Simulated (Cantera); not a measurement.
A Cantera script and what it prints.

```python
import numpy as np
import cantera as ct

gas_names = """
    C CH CH2 CH3 CH2OH CH3O CH4 CH3OH CO CO2 COOH C2 C2H CHCO,ketyl C2H2,acetylene C2H2,vinylidene
    CH2CO,ketene C2H3,vinyl CH3CO,acetyl C2H4 C2H4O,ethylen CH3CHO,ethanal CH3COOH (HCOOH)2 C2H5 C2H6
    CH3OCH3 C2H5OH C2O C3 C3H3,propargyl C3H4,allene C3H4,propyne C3H4,cyclo- C3H5,allyl C3H6,propylene
    C3H6,cyclo- C3H6O C3H7,n-propyl C3H7,i-propyl C3H8 C3H8O,1propanol C3H8O,2propanol C3O2 C4 C4H2
    C4H4,1,3-cyclo- C4H6,butadiene C4H6,2-butyne C4H6,cyclo- C4H8,1-butene C4H8,cis2-buten
    C4H8,tr2-butene C4H8,isobutene C4H8,cyclo- (CH3COOH)2 C4H9,n-butyl C4H9,i-butyl C4H9,s-butyl
    C4H9,t-butyl C4H10,isobutane C4H10,n-butane C5 C5H6,1,3cyclo- C5H8,cyclo- C5H10,1-pentene
    C5H10,cyclo- C5H11,pentyl C5H11,t-pentyl C5H12,n-pentane C5H12,i-pentane CH3C(CH3)2CH3 C6H2
    C6H5,phenyl C6H5O,phenoxy C6H6 C6H5OH,phenol C6H10,cyclo- C6H12,1-hexene C6H12,cyclo- C6H13,n-hexyl
    C7H7,benzyl C7H8 C7H8O,cresol C7H14,1-heptene C7H15,n-heptyl C7H16,n-heptane C8H8,styrene
    C8H10,ethylbenz C8H16,1-octene C8H17,n-octyl C8H18,isooctane C8H18,n-octane C9H19,n-nonyl
    C10H8,naphthale C10H21,n-decyl C12H9,o-bipheny C12H10,bipheny H HCO HO2 H2 HCHO,formaldehy HCOOH H2O
    H2O2 O OH O2 O3 Si SiC SiC2 SiC4H12 SiH SiH2 SiH3 SiH4 SiO SiO2 Si2 Si2C Si3
""".split()
cond_names = """
    C(gr) C6H6(L) C7H8(L) C8H18(L),n-octa H2O(s) H2O(L) Si(cr) Si(L) SiC(b) SiO2(Lqz) SiO2(hqz) SiO2(L)
""".split()


def load(file, names, dense=False):
    # The tables refer to 1 bar. Condensed volumes are neglected.
    table = {s.name: s for s in ct.Species.list_from_file(file)}
    out = []
    for n in names:
        d = dict(table[n].input_data)
        d["thermo"] = dict(d["thermo"], **{"reference-pressure": 1e5})
        if dense:
            d["equation-of-state"] = {"model": "constant-volume", "density": "1e6 g/cm^3"}
        out.append(ct.Species.from_dict(d))
    return out


gas = ct.Solution(thermo="ideal-gas", species=load("nasa_gas.yaml", gas_names))
cond = {s.name: ct.Solution(thermo="fixed-stoichiometry", species=[s], name=s.name)
        for s in load("nasa_condensed.yaml", cond_names, dense=True)}
atoms = {
    'TEOS': {'Si': 1, 'C': 8, 'H': 20, 'O': 4},
    'H2O': {'H': 2, 'O': 1},
}
top_T = {'C(gr)': 4500, 'SiC(b)': 3050}  # K; cautious upper limits of use, not melting points


def equilibrate(T, P, feed):
    n = {}
    for name, mol in feed.items():
        for a, k in atoms[name].items():
            n[a] = n.get(a, 0.0) + k * mol
    gas.TPX = T, P, n
    mass = sum(n.values()) * gas.mean_molecular_weight
    gas.equilibrate("TP")
    valid = [c for c in cond.values() if c.min_temp <= T <= top_T.get(c.name, c.max_temp)]
    mix = ct.Mixture([(gas, mass / gas.mean_molecular_weight)] + [(c, 0.0) for c in valid])
    mix.T, mix.P = T, P
    mix.equilibrate("TP", solver="vcs", rtol=1e-11, max_steps=5000)
    return mix


results = []
feed = {'TEOS': 1, 'H2O': 0.19}  # mol
for P in [5, 13, 36, 98, 260, 710, 1900, 5100, 14000, 37000, 100000]:
    for T in [875, 975, 1075, 1175, 1275, 1375, 1475, 1575, 1675, 1775, 1875, 1975]:
        mix = equilibrate(T, P, feed)
        results.append((T, P, feed, dict(zip(mix.species_names, mix.species_moles))))

for T, P, feed, n in results:
    print(f"{T:7g} {P:10.4g}  " + (" + ".join(c for c in cond_names if n.get(c, 0) > 1e-12) or "gas only"))
```

It prints:

```
    875          5  C(gr) + SiO2(hqz)
    975          5  C(gr) + SiO2(hqz)
   1075          5  C(gr) + SiO2(hqz)
   1175          5  C(gr) + SiC(b)
   1275          5  C(gr) + SiC(b)
   1375          5  C(gr) + SiC(b)
   1475          5  C(gr) + SiC(b)
   1575          5  C(gr) + SiC(b)
   1675          5  C(gr) + SiC(b)
   1775          5  C(gr) + SiC(b)
   1875          5  C(gr) + SiC(b)
   1975          5  C(gr) + SiC(b)
    875         13  C(gr) + SiO2(hqz)
    975         13  C(gr) + SiO2(hqz)
   1075         13  C(gr) + SiO2(hqz)
   1175         13  C(gr) + SiC(b) + SiO2(hqz)
   1275         13  C(gr) + SiC(b)
   1375         13  C(gr) + SiC(b)
   1475         13  C(gr) + SiC(b)
   1575         13  C(gr) + SiC(b)
   1675         13  C(gr) + SiC(b)
   1775         13  C(gr) + SiC(b)
   1875         13  C(gr) + SiC(b)
   1975         13  C(gr) + SiC(b)
    875         36  C(gr) + SiO2(hqz)
    975         36  C(gr) + SiO2(hqz)
   1075         36  C(gr) + SiO2(hqz)
   1175         36  C(gr) + SiO2(hqz)
   1275         36  C(gr) + SiC(b)
   1375         36  C(gr) + SiC(b)
   1475         36  C(gr) + SiC(b)
   1575         36  C(gr) + SiC(b)
   1675         36  C(gr) + SiC(b)
   1775         36  C(gr) + SiC(b)
   1875         36  C(gr) + SiC(b)
   1975         36  C(gr) + SiC(b)
    875         98  C(gr) + SiO2(hqz)
    975         98  C(gr) + SiO2(hqz)
   1075         98  C(gr) + SiO2(hqz)
   1175         98  C(gr) + SiO2(hqz)
   1275         98  C(gr) + SiC(b)
   1375         98  C(gr) + SiC(b)
   1475         98  C(gr) + SiC(b)
   1575         98  C(gr) + SiC(b)
   1675         98  C(gr) + SiC(b)
   1775         98  C(gr) + SiC(b)
   1875         98  C(gr) + SiC(b)
   1975         98  C(gr) + SiC(b)
    875        260  C(gr) + SiO2(hqz)
    975        260  C(gr) + SiO2(hqz)
   1075        260  C(gr) + SiO2(hqz)
   1175        260  C(gr) + SiO2(hqz)
   1275        260  C(gr) + SiO2(hqz)
   1375        260  C(gr) + SiC(b)
   1475        260  C(gr) + SiC(b)
   1575        260  C(gr) + SiC(b)
   1675        260  C(gr) + SiC(b)
   1775        260  C(gr) + SiC(b)
   1875        260  C(gr) + SiC(b)
   1975        260  C(gr) + SiC(b)
    875        710  C(gr) + SiO2(hqz)
    975        710  C(gr) + SiO2(hqz)
   1075        710  C(gr) + SiO2(hqz)
   1175        710  C(gr) + SiO2(hqz)
   1275        710  C(gr) + SiO2(hqz)
   1375        710  C(gr) + SiC(b)
   1475        710  C(gr) + SiC(b)
   1575        710  C(gr) + SiC(b)
   1675        710  C(gr) + SiC(b)
   1775        710  C(gr) + SiC(b)
   1875        710  C(gr) + SiC(b)
   1975        710  C(gr) + SiC(b)
    875       1900  C(gr) + SiO2(hqz)
    975       1900  C(gr) + SiO2(hqz)
   1075       1900  C(gr) + SiO2(hqz)
   1175       1900  C(gr) + SiO2(hqz)
   1275       1900  C(gr) + SiO2(hqz)
   1375       1900  C(gr) + SiO2(hqz)
   1475       1900  C(gr) + SiC(b)
   1575       1900  C(gr) + SiC(b)
   1675       1900  C(gr) + SiC(b)
   1775       1900  C(gr) + SiC(b)
   1875       1900  C(gr) + SiC(b)
   1975       1900  C(gr) + SiC(b)
    875       5100  C(gr) + SiO2(hqz)
    975       5100  C(gr) + SiO2(hqz)
   1075       5100  C(gr) + SiO2(hqz)
   1175       5100  C(gr) + SiO2(hqz)
   1275       5100  C(gr) + SiO2(hqz)
   1375       5100  C(gr) + SiO2(hqz)
   1475       5100  C(gr) + SiC(b)
   1575       5100  C(gr) + SiC(b)
   1675       5100  C(gr) + SiC(b)
   1775       5100  C(gr) + SiC(b)
   1875       5100  C(gr) + SiC(b)
   1975       5100  C(gr) + SiC(b)
    875    1.4e+04  C(gr) + SiO2(hqz)
    975    1.4e+04  C(gr) + SiO2(hqz)
   1075    1.4e+04  C(gr) + SiO2(hqz)
   1175    1.4e+04  C(gr) + SiO2(hqz)
   1275    1.4e+04  C(gr) + SiO2(hqz)
   1375    1.4e+04  C(gr) + SiO2(hqz)
   1475    1.4e+04  C(gr) + SiO2(hqz)
   1575    1.4e+04  C(gr) + SiC(b)
   1675    1.4e+04  C(gr) + SiC(b)
   1775    1.4e+04  C(gr) + SiC(b)
   1875    1.4e+04  C(gr) + SiC(b)
   1975    1.4e+04  C(gr) + SiC(b)
    875    3.7e+04  C(gr) + SiO2(hqz)
    975    3.7e+04  C(gr) + SiO2(hqz)
   1075    3.7e+04  C(gr) + SiO2(hqz)
   1175    3.7e+04  C(gr) + SiO2(hqz)
   1275    3.7e+04  C(gr) + SiO2(hqz)
   1375    3.7e+04  C(gr) + SiO2(hqz)
   1475    3.7e+04  C(gr) + SiO2(hqz)
   1575    3.7e+04  C(gr) + SiC(b) + SiO2(hqz)
   1675    3.7e+04  C(gr) + SiC(b)
   1775    3.7e+04  C(gr) + SiC(b)
   1875    3.7e+04  C(gr) + SiC(b)
   1975    3.7e+04  C(gr) + SiC(b)
    875      1e+05  C(gr) + SiO2(hqz)
    975      1e+05  C(gr) + SiO2(hqz)
   1075      1e+05  C(gr) + SiO2(hqz)
   1175      1e+05  C(gr) + SiO2(hqz)
   1275      1e+05  C(gr) + SiO2(hqz)
   1375      1e+05  C(gr) + SiO2(hqz)
   1475      1e+05  C(gr) + SiO2(hqz)
   1575      1e+05  C(gr) + SiO2(hqz)
   1675      1e+05  C(gr) + SiC(b) + SiO2(hqz)
   1775      1e+05  C(gr) + SiC(b)
   1875      1e+05  C(gr) + SiC(b)
   1975      1e+05  C(gr) + SiC(b)
```

Cantera equilibrium calculation (NASA polynomials, part measured and part estimated; ideal gas, pure solids and liquids). The feed counts by its element totals alone. Mutual solubility and eutectic melting of coexisting phases are not modelled. The tables hold silica as quartz up to 1696 K and as liquid above; real silica turns to tridymite and cristobalite and melts near 1996 K. Gases not in the tables: Si(OH)4.
